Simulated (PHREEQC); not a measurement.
Part of a PHREEQC output (ion-association model, wateq4f.dat) (species under 1e-09 mol/kgw left out):

```
Initial solution 1.

-----------------------------Solution composition------------------------------

	Elements           Molality       Moles

	B                 1.502e-01   1.502e-01
	Cl                2.000e-02   2.000e-02
	Cu(2)             1.000e-02   1.000e-02
	F                 9.200e-04   9.200e-04

----------------------------Description of solution----------------------------

                                       pH  =   3.370      Charge balance
                                       pe  =   4.000
                        Activity of water  =   0.997
                 Ionic strength (mol/kgw)  =   2.879e-02
                       Mass of water (kg)  =   1.000e+00
                 Total alkalinity (eq/kg)  =  -9.200e-04
                       Temperature (°C)  =  51.00
                  Electrical balance (eq)  =   1.804e-16
 Percent error, 100*(Cat-|An|)/(Cat+|An|)  =   0.00
                               Iterations  =  13
                                  Total H  = 1.114636e+02
                                  Total O  = 5.595669e+01

----------------------------Distribution of species----------------------------

                                               Log       Log       Log    mole V
   Species          Molality    Activity  Molality  Activity     Gamma  cm³/mol

   H+              4.902e-04   4.267e-04    -3.310    -3.370    -0.060      0.00
   H2O             5.551e+01   9.969e-01     1.744    -0.001     0.000     18.24
B             1.502e-01
   H3BO3           1.500e-01   1.510e-01    -0.824    -0.821     0.003     (0)
   BF2(OH)2-       1.791e-04   1.491e-04    -3.747    -3.827    -0.080     (0)
   BF(OH)3-        1.933e-05   1.609e-05    -4.714    -4.793    -0.080     (0)
   BF3OH-          1.131e-05   9.414e-06    -4.947    -5.026    -0.080     (0)
   BF4-            3.982e-06   3.315e-06    -5.400    -5.479    -0.080     (0)
   H2BO3-          3.785e-07   3.151e-07    -6.422    -6.502    -0.080     (0)
Cl            2.000e-02
   Cl-             1.917e-02   1.611e-02    -1.717    -1.793    -0.075     (0)
   CuCl+           8.126e-04   6.851e-04    -3.090    -3.164    -0.074     (0)
   CuCl2           7.627e-06   7.678e-06    -5.118    -5.115     0.003     (0)
Cu(2)         1.000e-02
   Cu+2            9.152e-03   4.898e-03    -2.038    -2.310    -0.272     (0)
   CuCl+           8.126e-04   6.851e-04    -3.090    -3.164    -0.074     (0)
   CuF+            2.736e-05   2.313e-05    -4.563    -4.636    -0.073     (0)
   CuCl2           7.627e-06   7.678e-06    -5.118    -5.115     0.003     (0)
   CuOH+           1.357e-07   1.144e-07    -6.867    -6.942    -0.074     (0)
   Cu2(OH)2+2      1.206e-07   6.155e-08    -6.918    -7.211    -0.292     (0)
F             9.200e-04
   F-              2.482e-04   2.084e-04    -3.605    -3.681    -0.076     (0)
   HF              2.165e-04   2.180e-04    -3.664    -3.662     0.003     (0)
   BF2(OH)2-       1.791e-04   1.491e-04    -3.747    -3.827    -0.080     (0)
   CuF+            2.736e-05   2.313e-05    -4.563    -4.636    -0.073     (0)
   BF(OH)3-        1.933e-05   1.609e-05    -4.714    -4.793    -0.080     (0)
   BF3OH-          1.131e-05   9.414e-06    -4.947    -5.026    -0.080     (0)
   BF4-            3.982e-06   3.315e-06    -5.400    -5.479    -0.080     (0)
   HF2-            2.351e-07   1.974e-07    -6.629    -6.705    -0.076     (0)
   H2F2            4.605e-08   4.635e-08    -7.337    -7.334     0.003     (0)

------------------------------Saturation indices-------------------------------

  Phase               SI** log IAP   log K(324 K,   1 atm)

  Atacamite        -2.55      3.69    6.24  Cu2(OH)3Cl
  Cu(OH)2          -3.32      4.43    7.74  Cu(OH)2
  CuF2             -8.27     -9.67   -1.40  CuF2
  CuF2:2H2O        -4.91     -9.67   -4.76  CuF2:2H2O
  H2(g)           -14.74    -17.99   -3.25  H2
  H2O(g)           -0.89     -0.00    0.89  H2O
  Melanothallite   -8.90     -5.90    3.01  CuCl2
  O2(g)           -45.64    -48.68   -3.03  O2
  Tenorite         -2.30      4.43    6.72  CuO

**For a gas, SI = log10(fugacity). Fugacity = pressure * phi / 1 atm.
  For ideal gases, phi = 1.
```

What share of the Cl does its main species hold, and what mean charge does dissolved Cl carry?

Cl- holds 96 % of the Cl; over all its species the charge per Cl is -0.92.

No solid was allowed to form. At this temperature some constants are extrapolated from 25 °C, and those without enthalpy data are left unchanged. Real BF4- forms and hydrolyses slowly; the run takes it at equilibrium. Rows of some solids may be left out of the saturation table. The pe isn't typed and stays at its default of 4, so the indices of metals, sulfur and redox gases mean little. Solids whose constants lack an enthalpy keep their 25 °C log K in the table.
